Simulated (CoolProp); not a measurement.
Acetone at 293.15 K and 0.00637 MPa is throttled through a valve to 0.000898 MPa with no heat exchange. Each further row changes one setting.

Values from CoolProp's reference Helmholtz-energy equation of state, Lemmon 2006. It is a short technical equation, of lower accuracy than the large ones.

```json
[
 {"case": "as stated", "temperature change (K)": "[?]", "final density (kg/m³)": "0.0215"},
 {"case": "outlet pressure 0.000269 MPa", "temperature change (K)": "-1.0", "final density (kg/m³)": "[?]"},
 {"case": "outlet pressure 0.00117 MPa", "temperature change (K)": "[?]", "final density (kg/m³)": "0.0280"}
]
```

Question: Complete the blanks.

Answer: 
- as stated, temperature change (K): -0.9
- outlet pressure 0.000269 MPa, final density (kg/m³): 0.00643
- outlet pressure 0.00117 MPa, temperature change (K): -0.8
